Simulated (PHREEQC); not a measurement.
PHREEQC input (ion-association model, wateq4f.dat):

```
SOLUTION_SPECIES
  PO4-3 + 3H+ = H3PO4  # constants of phreeqc.dat
    -log_k 21.721
    -delta_h -10.1 kJ
SOLUTION 1
  temp 20
  units mol/kgw
  pH 7 charge
  S(6) 0.0035
  Fe(2) 0.0035
  Cl 0.52
  Zn 0.26
  P 0.00016
  Na 0.00016
END
```

Output (species under 1e-12 mol/kgw left out):

```
Initial solution 1.

-----------------------------Solution composition------------------------------

	Elements           Molality       Moles

	Cl                5.200e-01   5.200e-01
	Fe(2)             3.500e-03   3.500e-03
	Na                1.600e-04   1.600e-04
	P                 1.600e-04   1.600e-04
	S(6)              3.500e-03   3.500e-03
	Zn                2.600e-01   2.600e-01

----------------------------Description of solution----------------------------

                                       pH  =   4.742      Charge balance
                                       pe  =   4.000
                        Activity of water  =   0.988
                 Ionic strength (mol/kgw)  =   6.605e-01
                       Mass of water (kg)  =   1.000e+00
                 Total alkalinity (eq/kg)  =  -4.598e-16
                       Temperature (°C)  =  20.00
                  Electrical balance (eq)  =   8.007e-16
 Percent error, 100*(Cat-|An|)/(Cat+|An|)  =   0.00
                               Iterations  =  10
                                  Total H  = 1.110128e+02
                                  Total O  = 5.552088e+01

----------------------------Distribution of species----------------------------

                                               Log       Log       Log    mole V
   Species          Molality    Activity  Molality  Activity     Gamma  cm³/mol

   H+              2.396e-05   1.813e-05    -4.621    -4.742    -0.121      0.00
   OH-             6.037e-10   3.699e-10    -9.219    -9.432    -0.213     (0)
   H2O             5.551e+01   9.880e-01     1.744    -0.005     0.000     18.05
Cl            5.200e-01
   Cl-             4.435e-01   2.780e-01    -0.353    -0.556    -0.203     (0)
   ZnCl+           4.430e-02   2.802e-02    -1.354    -1.553    -0.199     (0)
   ZnCl2           6.864e-03   7.991e-03    -2.163    -2.097     0.066     (0)
   ZnCl3-          3.823e-03   2.418e-03    -2.418    -2.617    -0.199     (0)
   ZnCl4-2         1.641e-03   3.236e-04    -2.785    -3.490    -0.705     (0)
   FeCl+           4.062e-04   2.707e-04    -3.391    -3.568    -0.176     (0)
   ZnOHCl          2.018e-05   2.350e-05    -4.695    -4.629     0.066     (0)
Fe(2)         3.500e-03
   Fe+2            3.029e-03   7.053e-04    -2.519    -3.152    -0.633     (0)
   FeCl+           4.062e-04   2.707e-04    -3.391    -3.568    -0.176     (0)
   FeH2PO4+        4.123e-05   2.796e-05    -4.385    -4.553    -0.169     (0)
   FeSO4           2.337e-05   2.721e-05    -4.631    -4.565     0.066     (0)
   FeHPO4          6.349e-07   7.392e-07    -6.197    -6.131     0.066     (0)
   FeOH+           1.247e-08   8.310e-09    -7.904    -8.080    -0.176     (0)
   FeHSO4+         4.281e-09   3.199e-09    -8.368    -8.495    -0.127     (0)
Na            1.600e-04
   Na+             1.598e-04   1.133e-04    -3.796    -3.946    -0.149     (0)
   NaSO4-          1.930e-07   1.309e-07    -6.715    -6.883    -0.169     (0)
   NaHPO4-         8.572e-11   5.814e-11   -10.067   -10.236    -0.169     (0)
P             1.600e-04
   H2PO4-          1.166e-04   7.911e-05    -3.933    -4.102    -0.169     (0)
   FeH2PO4+        4.123e-05   2.796e-05    -4.385    -4.553    -0.169     (0)
   HPO4-2          1.335e-06   2.632e-07    -5.874    -6.580    -0.705     (0)
   FeHPO4          6.349e-07   7.392e-07    -6.197    -6.131     0.066     (0)
   H3PO4           1.707e-07   1.988e-07    -6.768    -6.702     0.066     (0)
   NaHPO4-         8.572e-11   5.814e-11   -10.067   -10.236    -0.169     (0)
S(6)          3.500e-03
   ZnSO4           2.160e-03   2.515e-03    -2.666    -2.599     0.066     (0)
   SO4-2           1.283e-03   2.381e-04    -2.892    -3.623    -0.732     (0)
   FeSO4           2.337e-05   2.721e-05    -4.631    -4.565     0.066     (0)
   Zn(SO4)2-2      1.623e-05   5.062e-06    -4.790    -5.296    -0.506     (0)
   HSO4-           5.803e-07   3.773e-07    -6.236    -6.423    -0.187     (0)
   NaSO4-          1.930e-07   1.309e-07    -6.715    -6.883    -0.169     (0)
   FeHSO4+         4.281e-09   3.199e-09    -8.368    -8.495    -0.127     (0)
Zn            2.600e-01
   Zn+2            2.012e-01   4.685e-02    -0.696    -1.329    -0.633     (0)
   ZnCl+           4.430e-02   2.802e-02    -1.354    -1.553    -0.199     (0)
   ZnCl2           6.864e-03   7.991e-03    -2.163    -2.097     0.066     (0)
   ZnCl3-          3.823e-03   2.418e-03    -2.418    -2.617    -0.199     (0)
   ZnSO4           2.160e-03   2.515e-03    -2.666    -2.599     0.066     (0)
   ZnCl4-2         1.641e-03   3.236e-04    -2.785    -3.490    -0.705     (0)
   ZnOHCl          2.018e-05   2.350e-05    -4.695    -4.629     0.066     (0)
   Zn(SO4)2-2      1.623e-05   5.062e-06    -4.790    -5.296    -0.506     (0)
   ZnOH+           2.547e-06   1.903e-06    -5.594    -5.721    -0.127     (0)
   Zn(OH)2         1.504e-09   1.751e-09    -8.823    -8.757     0.066     (0)

------------------------------Saturation indices-------------------------------

  Phase               SI** log IAP   log K(293 K,   1 atm)

  Bianchite        -3.22     -4.98   -1.76  ZnSO4:6H2O
  Goslarite        -2.99     -4.99   -2.00  ZnSO4:7H2O
  H2(g)           -17.48    -20.61   -3.13  H2
  H2O(g)           -1.65     -0.01    1.64  H2O
  Halite           -6.07     -4.50    1.57  NaCl
  Melanterite      -4.54     -6.81   -2.27  FeSO4:7H2O
  Mirabilite      -10.22    -11.57   -1.35  Na2SO4:10H2O
  O2(g)           -49.96    -52.81   -2.85  O2
  Thenardite      -11.34    -11.51   -0.17  Na2SO4
  Vivianite        -1.95    -37.95  -36.00  Fe3(PO4)2:8H2O
  Zincite(c)       -3.26      8.15   11.41  ZnO
  Zincosite        -8.20     -4.95    3.25  ZnSO4
  Zn(OH)2-a        -4.31      8.14   12.45  Zn(OH)2
  Zn(OH)2-b        -3.61      8.14   11.75  Zn(OH)2
  Zn(OH)2-c        -4.06      8.14   12.20  Zn(OH)2
  Zn(OH)2-e        -3.36      8.14   11.50  Zn(OH)2
  Zn(OH)2-g        -3.57      8.14   11.71  Zn(OH)2
  Zn2(OH)2SO4      -4.31      3.19    7.50  Zn2(OH)2SO4
  Zn2(OH)3Cl       -4.21     10.99   15.20  Zn2(OH)3Cl
  Zn3(PO4)2:4w     -0.43    -32.47  -32.04  Zn3(PO4)2:4H2O
  Zn3O(SO4)2      -21.55     -1.76   19.80  ZnO:2ZnSO4
  Zn4(OH)6SO4      -8.92     19.48   28.40  Zn4(OH)6SO4
  Zn5(OH)8Cl2      -8.37     30.13   38.50  Zn5(OH)8Cl2
  ZnCl2            -9.69     -2.44    7.25  ZnCl2
  ZnMetal         -35.55     -9.33   26.22  Zn
  ZnO(a)           -3.16      8.15   11.31  ZnO
  ZnSO4:H2O        -4.52     -4.96   -0.44  ZnSO4:H2O

**For a gas, SI = log10(fugacity). Fugacity = pressure * phi / 1 atm.
  For ideal gases, phi = 1.
```

This is a speciation only: nothing precipitates in the calculation. H3PO4, which wateq4f.dat lacks, is added to it with the constant of phreeqc.dat. The database has no phosphate complexes of Zn. Rows of some solids may be left out of the saturation table. The pe isn't typed and stays at its default of 4, so the indices of metals, sulfur and redox gases mean little.
